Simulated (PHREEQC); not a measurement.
4.2 g of hydrous ferric oxide (600 m²/g; 0.2 weak and 0.005 strong sites per Fe, Dzombak-Morel constants, diffuse double layer) in 1 kg of water with 0.3 mol/kgw of an inert sodium salt and 0.0081 mol ZnSO4 and 0.0017 mol CdCl2, at 25 °C; the pH is set by adding NaOH or the inert anion's acid. O2 is buffered at 0.21 atm. The system is closed to CO2. No solid was allowed to form.

Base run: PHREEQC, ion-association model, wateq4f.dat. Each further column changes one thing. The table gives S sorbed (%).

```csv
pH,base,no electrostatic term (-no_edl),background salt from 0.3 to 0.03 mol/kgw,oxide from 4.2 to 21 g/kgw,0.0016 mol/kgw ZnCl2 added
4,39.8,0.5,50.9,98.0,39.6
4.38,39.3,0.5,50.3,97.7,39.1
4.75,38.2,0.5,48.9,97.1,38.0
5.5,32.4,0.4,42.2,92.6,32.3
5.88,27.9,0.4,37.4,87.2,27.8
6.25,24.2,0.2,33.6,78.8,24.3
6.62,22.2,0.1,31.6,66.9,22.4
7.38,19.7,0.1,29.9,35.5,19.7
7.75,17.3,0.0,28.1,20.8,17.2
8.12,13.9,0.0,25.3,9.5,13.8
8.5,9.7,0.0,20.8,3.3,9.8
9.25,2.4,0.0,7.3,0.3,2.6
9.62,0.8,0.0,2.4,0.1,0.9
10,0.2,0.0,0.6,0.0,0.2
```

In at least one series the solution becomes supersaturated in solids that the run did not let form, among them Zn(OH)2-e, Zn4(OH)6SO4, Zn5(OH)8Cl2, Cd(OH)2.
